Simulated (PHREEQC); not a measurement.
PHREEQC input (ion-association model, phreeqc.dat):

```
SOLUTION 1
  temp 24
  units mol/kgw
  pH 7 charge
  Na 0.02
  P 4.8e-05
  K 0.000144
END
```

Output (species under 1e-12 mol/kgw left out):

```
Initial solution 1.

-----------------------------Solution composition------------------------------

	Elements           Molality       Moles

	K                 1.440e-04   1.440e-04
	Na                2.000e-02   2.000e-02
	P                 4.800e-05   4.800e-05

----------------------------Description of solution----------------------------

                                       pH  =  12.267      Charge balance
                                       pe  =   4.000
    Specific Conductance (µS/cm,  24°C)  = 4421
                        Density (g/cm³)  =   0.99821
                               Volume (L)  =   1.00261
                        Activity of water  =   0.999
                 Ionic strength (mol/kgw)  =   2.025e-02
                       Mass of water (kg)  =   1.000e+00
                 Total alkalinity (eq/kg)  =   2.010e-02
                       Temperature (°C)  =  24.00
                  Electrical balance (eq)  =   1.138e-10
 Percent error, 100*(Cat-|An|)/(Cat+|An|)  =   0.00
                               Iterations  =  10
                                  Total H  = 1.110325e+02
                                  Total O  = 5.552643e+01

----------------------------Distribution of species----------------------------

                                               Log       Log       Log    mole V
   Species          Molality    Activity  Molality  Activity     Gamma  cm³/mol

   OH-             2.002e-02   1.734e-02    -1.699    -1.761    -0.062     -4.02
   H2O             5.551e+01   9.993e-01     1.744    -0.000     0.000     18.06
K             1.440e-04
   K+              1.440e-04   1.248e-04    -3.842    -3.904    -0.062      9.07
   KHPO4-          2.868e-09   2.510e-09    -8.542    -8.600    -0.058     38.31
Na            2.000e-02
   Na+             2.000e-02   1.745e-02    -1.699    -1.758    -0.059     -1.37
   NaHPO4-         4.008e-07   3.508e-07    -6.397    -6.455    -0.058     34.95
P             4.800e-05
   PO4-3           2.989e-05   8.434e-06    -4.525    -5.074    -0.549    -22.24
   HPO4-2          1.771e-05   1.031e-05    -4.752    -4.987    -0.235      7.16
   NaHPO4-         4.008e-07   3.508e-07    -6.397    -6.455    -0.058     34.95
   KHPO4-          2.868e-09   2.510e-09    -8.542    -8.600    -0.058     38.31
   H2PO4-          1.031e-10   9.021e-11    -9.987   -10.045    -0.058     33.36

------------------------------Saturation indices-------------------------------

  Phase               SI** log IAP   log K(297 K,   1 atm)

  H2(g)           -32.58    -35.68   -3.10  H2
  H2O(g)           -1.53     -0.00    1.53  H2O
  O2(g)           -18.46    -21.34   -2.89  O2

**For a gas, SI = log10(fugacity). Fugacity = pressure * phi / 1 atm.
  For ideal gases, phi = 1.
```

No solid was allowed to form. Species that the database lacks are ignored. Rows of some solids may be left out of the saturation table. The pe isn't typed and stays at its default of 4, so the indices of metals, sulfur and redox gases mean little.
